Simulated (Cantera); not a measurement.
Predominance diagram of Fe at 1550 K against the partial pressures of O2 and SO2 (log10, bar). Cantera with NASA thermochemical tables; ideal gases at 1 bar, condensed phases pure. Candidates: Fe(γ), FeO(s), FeS(l), Fe2O3(s), Fe3O4(s). Only these pure phases compete in this equilibrium. FeO, FeS: taken at fixed stoichiometry.

```
log p(SO2) \ log p(O2)
        columns: -21, -19.7, -18.4, -17.1, -15.8, -14.4, -13.1, -11.8, -10.5, -9.2, -7.9, -6.6, -5.2, -3.9, -2.6, -1.3, 0
      0  A A A A A A A A A A B C C C C D D
   -0.8  A A A A A A A A A E B C C C C D D
   -1.6  A A A A A A A A A E B C C C C D D
   -2.4  A A A A A A A A E B B C C C C D D
   -3.1  A A A A A A A E E B B C C C C D D
   -3.9  A A A A A A A E B B B C C C C D D
   -4.7  A A A A A A E E B B B C C C C D D
   -5.5  A A A A A A E E B B B C C C C D D
   -6.3  A A A A A E E F B B B C C C C D D
   -7.1  A A A A E E F F B B B C C C C D D
   -7.9  A A A A E E F F B B B C C C C D D
   -8.6  A A A E E F F F B B B C C C C D D
   -9.4  A A A E E F F F B B B C C C C D D
  -10.2  A A E E F F F F B B B C C C C D D
    -11  A E E F F F F F B B B C C C C D D
```

A: out of reach (another gas would pass 10 bar, or a non-metal would condense); B: FeO(s); C: Fe3O4(s); D: Fe2O3(s); E: FeS(l); F: Fe(γ).
